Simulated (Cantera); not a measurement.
c-C₄F₈ + F₂ (fluorocarbon and chlorocarbon gases)

Input: 1 mol c-C₄F₈, 0.19 mol F₂, held at 0.620 bar.

Equilibrium computed with Cantera from the NASA thermochemical tables; the gas is ideal and each condensed phase is pure. Candidate condensed phases: C; 13 gas species. The feed counts by its element totals alone. The tables' values for C₂F₄ are old estimates; treat these amounts as uncertain. Gases not in the tables: C₂F₆ and larger saturated fluorocarbons. Rates play no part.

```
T (K)  log p CF₄  log p CF₂  log p F  log p CF₃  log p CF  log p C₂F₂  log p C₂F₄  n C(graphite)
-----  ---------  ---------  -------  ---------  --------  ----------  ----------  -------------
1523       -0.21      -4.33    -5.59      -4.54     -9.28      -11.13       -7.70           1.90
1673       -0.21      -3.47    -4.62      -3.84     -7.80       -9.63       -6.84           1.90
1823       -0.21      -2.76    -3.80      -3.27     -6.55       -8.38       -6.13           1.90
1973       -0.21      -2.16    -3.11      -2.78     -5.51       -7.33       -5.54           1.89
2123       -0.23      -1.65    -2.52      -2.37     -4.61       -6.42       -5.03           1.87
2273       -0.27      -1.23    -2.02      -2.03     -3.84       -5.66       -4.62           1.80
2423       -0.35      -0.88    -1.59      -1.78     -3.18       -5.01       -4.32           1.65
2573       -0.52      -0.63    -1.23      -1.63     -2.62       -4.49       -4.14           1.39
2723       -0.83      -0.48    -0.96      -1.61     -2.17       -4.11       -4.14           1.03
```
log p: log10 of the partial pressure in bar; n: condensed amount in mol.

From 1523 K to 2723 K the condensed part is C(graphite). The main C-bearing gas is CF₄ at 1523 K and CF₂ at 2723 K.
